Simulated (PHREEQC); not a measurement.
Part of a PHREEQC output (ion-association model, wateq4f.dat) (species under 1e-09 mol/kgw left out):

```
Initial solution 1.

-----------------------------Solution composition------------------------------

	Elements           Molality       Moles

	As(5)             1.800e-03   1.800e-03
	Cl                8.400e-02   8.400e-02
	Fe(3)             2.800e-02   2.800e-02
	N(-3)             4.100e-02   4.100e-02
	Na                3.600e-03   3.600e-03

----------------------------Description of solution----------------------------

                                       pH  =   4.547      Charge balance
                                       pe  =   4.000
                        Activity of water  =   0.997
                 Ionic strength (mol/kgw)  =   1.435e-01
                       Mass of water (kg)  =   1.000e+00
                 Total alkalinity (eq/kg)  =  -1.320e-02
                       Temperature (°C)  =  30.00
                  Electrical balance (eq)  =  -1.677e-13
 Percent error, 100*(Cat-|An|)/(Cat+|An|)  =  -0.00
                               Iterations  =  12
                                  Total H  = 1.112229e+02
                                  Total O  = 5.555625e+01

----------------------------Distribution of species----------------------------

                                               Log       Log       Log    mole V
   Species          Molality    Activity  Molality  Activity     Gamma  cm³/mol

   H+              3.504e-05   2.836e-05    -4.455    -4.547    -0.092      0.00
   H2O             5.551e+01   9.975e-01     1.744    -0.001     0.000     18.09
As(5)         1.800e-03
   H2AsO4-         1.782e-03   1.354e-03    -2.749    -2.868    -0.119     (0)
   HAsO4-2         1.012e-05   3.375e-06    -4.995    -5.472    -0.477     (0)
   H3AsO4          7.772e-06   8.033e-06    -5.109    -5.095     0.014     (0)
Cl            8.400e-02
   Cl-             8.399e-02   6.176e-02    -1.076    -1.209    -0.134     (0)
   FeCl+2          1.117e-05   3.699e-06    -4.952    -5.432    -0.480     (0)
   FeCl2+          1.149e-06   8.730e-07    -5.940    -6.059    -0.119     (0)
   FeCl3           5.216e-09   5.392e-09    -8.283    -8.268     0.014     (0)
Fe(3)         2.800e-02
   Fe(OH)2+        9.445e-03   7.223e-03    -2.025    -2.141    -0.116     (0)
   Fe3(OH)4+5      5.332e-03   5.579e-06    -2.273    -5.253    -2.980     (0)
   FeOH+2          1.555e-03   5.147e-04    -2.808    -3.288    -0.480     (0)
   Fe2(OH)2+4      4.702e-04   5.819e-06    -3.328    -5.235    -1.907     (0)
   Fe(OH)3         3.923e-05   4.055e-05    -4.406    -4.392     0.014     (0)
   Fe+3            1.138e-05   1.697e-06    -4.944    -5.770    -0.826     (0)
   FeCl+2          1.117e-05   3.699e-06    -4.952    -5.432    -0.480     (0)
   FeCl2+          1.149e-06   8.730e-07    -5.940    -6.059    -0.119     (0)
   FeCl3           5.216e-09   5.392e-09    -8.283    -8.268     0.014     (0)
   Fe(OH)4-        2.072e-09   1.585e-09    -8.684    -8.800    -0.116     (0)
N(-3)         4.100e-02
   NH4+            4.100e-02   3.116e-02    -1.387    -1.506    -0.119     (0)
   NH3             8.858e-07   8.858e-07    -6.053    -6.053     0.000     (0)
Na            3.600e-03
   Na+             3.600e-03   2.735e-03    -2.444    -2.563    -0.119     (0)

------------------------------Saturation indices-------------------------------

  Phase               SI** log IAP   log K(303 K,   1 atm)

  As2O5(cr)       -18.32    -10.19    8.14  As2O5
  Fe(OH)2.7Cl.3     9.18      6.14   -3.04  Fe(OH)2.7Cl0.3
  Fe(OH)3(a)        2.98      7.87    4.89  Fe(OH)3
  Goethite          9.04      7.87   -1.18  FeOOH
  H2(g)           -17.09    -20.27   -3.17  H2
  H2O(g)           -1.38     -0.00    1.38  H2O
  Halite           -5.37     -3.77    1.59  NaCl
  Hematite         20.12     15.74   -4.38  Fe2O3
  Maghemite         9.35     15.74    6.39  Fe2O3
  NH3(g)           -7.72     -6.05    1.67  NH3
  O2(g)           -47.34    -50.26   -2.93  O2
  Scorodite         1.95    -18.29  -20.25  FeAsO4:2H2O

**For a gas, SI = log10(fugacity). Fugacity = pressure * phi / 1 atm.
  For ideal gases, phi = 1.
```

Question: What share of the Fe does its main species hold, and what mean charge does dissolved Fe carry?

Answer: Fe3(OH)4+5 holds 57 % of the Fe; over all its species the charge per Fe is 1.47.

This is a speciation only: nothing precipitates in the calculation. The solution is supersaturated, for example in Fe(OH)3(a), Scorodite, so a real one may precipitate; this is no full list. The database's scorodite may be far more soluble than the real mineral, and it has no iron arsenate complexes; the constant wasn't checked at its source. Rows of some solids may be left out of the saturation table. The pe isn't typed and stays at its default of 4, so the indices of metals, sulfur and redox gases mean little.
